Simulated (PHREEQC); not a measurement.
A solution holds 2 mol/kgw Na2CO3, 0.13 mol/kgw K2SO4 and 0.15 mol/kgw KBr, at 25 °C. Closed to the air; pH follows from the charge balance.

Equilibrium calculation in PHREEQC: Pitzer model, pitzer.dat.

Q: Give the saturation index SI = log(IAP/K) of Natron (Na2CO3:10H2O), Nahcolite (NaHCO3), before anything precipitates. Which could form?

A: Natron -0.23; Nahcolite -2.08. All of them are undersaturated. (pH 11.91.)

In brines, pH and single-ion activities rest on the MacInnes convention.

A positive SI says that a solid can form, not how fast.
